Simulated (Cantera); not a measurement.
Dilute partial oxidation

An isothermal, constant-pressure homogeneous reactor starts with C2H6 : O2 : N2 = 0.023 : 0.0078 : 1 (molar parts), equivalence ratio 10, at 1375 K and 4.40 bar.

Computed with Cantera and GRI-Mech 3.0 (53 species, 325 reactions). GRI-Mech 3.0 stops at C3 and has no aromatics, soot or wall deposition, so with more carbon than oxygen in the feed, carbon stays in small species such as C2H2 where larger ones or solid carbon would form.

```json
[
 {"t (s)": "3.00e-6", "x C2H6": "0.0223", "x O2": "0.00757", "x CH2O": "1.20e-8", "x CO": "6.96e-11", "x HCO": "<1e-12", "x CH4": "7.03e-7"},
 {"t (s)": "9.17e-6", "x C2H6": "0.0223", "x O2": "0.00757", "x CH2O": "2.03e-7", "x CO": "3.78e-9", "x HCO": "2.44e-11", "x CH4": "6.06e-6"},
 {"t (s)": "2.80e-5", "x C2H6": "0.0219", "x O2": "0.00754", "x CH2O": "9.24e-6", "x CO": "3.85e-7", "x HCO": "3.47e-9", "x CH4": "4.32e-5"},
 {"t (s)": "8.57e-5", "x C2H6": "0.0197", "x O2": "0.00732", "x CH2O": "0.000112", "x CO": "2.93e-5", "x HCO": "7.01e-8", "x CH4": "0.000231"},
 {"t (s)": "0.000262", "x C2H6": "0.0121", "x O2": "0.00623", "x CH2O": "0.000329", "x CO": "0.000595", "x HCO": "3.50e-7", "x CH4": "0.000997"},
 {"t (s)": "0.000801", "x C2H6": "0.00157", "x O2": "0.00220", "x CH2O": "0.000160", "x CO": "0.00506", "x HCO": "2.75e-7", "x CH4": "0.00343"},
 {"t (s)": "0.00245", "x C2H6": "0.000163", "x O2": "0.000472", "x CH2O": "2.44e-5", "x CO": "0.00805", "x HCO": "1.49e-8", "x CH4": "0.00488"},
 {"t (s)": "0.00749", "x C2H6": "4.15e-5", "x O2": "0.000132", "x CH2O": "4.85e-6", "x CO": "0.00889", "x HCO": "1.36e-9", "x CH4": "0.00543"},
 {"t (s)": "0.0229", "x C2H6": "1.57e-5", "x O2": "3.54e-5", "x CH2O": "9.61e-7", "x CO": "0.00914", "x HCO": "1.93e-10", "x CH4": "0.00564"},
 {"t (s)": "0.0700", "x C2H6": "7.01e-6", "x O2": "6.70e-6", "x CH2O": "1.45e-7", "x CO": "0.00918", "x HCO": "5.87e-11", "x CH4": "0.00572"},
 {"t (s)": "0.214", "x C2H6": "4.79e-6", "x O2": "2.79e-7", "x CH2O": "8.42e-9", "x CO": "0.00918", "x HCO": "4.12e-11", "x CH4": "0.00580"},
 {"t (s)": "0.654", "x C2H6": "4.63e-6", "x O2": "4.61e-11", "x CH2O": "3.24e-9", "x CO": "0.00916", "x HCO": "3.96e-11", "x CH4": "0.00599"},
 {"t (s)": "2.00", "x C2H6": "4.63e-6", "x O2": "<1e-12", "x CH2O": "3.33e-9", "x CO": "0.00911", "x HCO": "3.75e-11", "x CH4": "0.00647"}
]
```
x: mole fraction; the columns are a selection and need not sum to one.

Equilibrium at this temperature and pressure: C2H6 1.61e-6, O2 <1e-12, CH2O 1.19e-9, CO 0.0145, HCO 5.87e-11, CH4 0.00576 (gas phase only).
